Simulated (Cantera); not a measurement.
## Gas-phase reforming

An isothermal, constant-pressure homogeneous reactor starts with CH₄ : CO₂ : N₂ = 1 : 0.93 : 0.016 (molar parts), at 1648 K and 100.0 Torr.

Computed with Cantera and GRI-Mech 3.0 (53 species, 325 reactions).

| t (s) | x CH₄ | x CO₂ | x OH | x C₂H₆ | x C₂H | x H₂ |
|---|---|---|---|---|---|---|
| 1.00e-6 | 0.514 | 0.478 | 2.48e-9 | <1e-12 | <1e-12 | 4.01e-7 |
| 5.37e-6 | 0.514 | 0.478 | 3.71e-9 | 5.42e-11 | <1e-12 | 3.45e-6 |
| 2.89e-5 | 0.514 | 0.478 | 3.71e-9 | 9.36e-9 | <1e-12 | 2.01e-5 |
| 0.000155 | 0.514 | 0.478 | 3.98e-9 | 1.35e-6 | <1e-12 | 0.000112 |
| 0.000833 | 0.512 | 0.478 | 9.86e-9 | 0.000107 | 1.09e-11 | 0.000910 |
| 0.00447 | 0.488 | 0.472 | 8.86e-8 | 0.00111 | 2.76e-9 | 0.0193 |
| 0.0240 | 0.336 | 0.410 | 4.95e-7 | 0.000525 | 5.85e-8 | 0.155 |
| 0.129 | 0.128 | 0.233 | 1.92e-6 | 9.58e-5 | 1.61e-7 | 0.266 |
| 0.693 | 0.0232 | 0.0642 | 4.13e-6 | 7.15e-6 | 2.64e-7 | 0.290 |
| 3.72 | 0.0130 | 0.0309 | 1.76e-6 | 1.51e-6 | 1.17e-7 | 0.395 |
| 20.0 | 0.00488 | 0.00871 | 4.63e-7 | 1.76e-7 | 3.95e-8 | 0.473 |
x: mole fraction; the columns are a selection and need not sum to one.

Equilibrium at this temperature and pressure: CH₄ 0.000815, CO₂ 3.43e-7, OH 1.80e-11, C₂H₆ 7.57e-9, C₂H 1.09e-8, H₂ 0.506 (gas phase only).
